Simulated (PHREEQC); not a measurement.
## Hard or scaling water: speciation

Dissolve 0.00024 mol CaSO4, 0.00087 mol NaF and 0.0036 mol NaCl per kg of water at 20 °C. Closed to the air; pH follows from the charge balance.

Equilibrium calculation in PHREEQC: ion-association model, phreeqc.dat.

Q: Give the saturation index SI = log(IAP/K) of Fluorite (CaF2), Gypsum (CaSO4:2H2O), before anything precipitates. Which could form?

A: Fluorite +0.71; Gypsum -2.95. Supersaturated: Fluorite. (pH 7.24.)
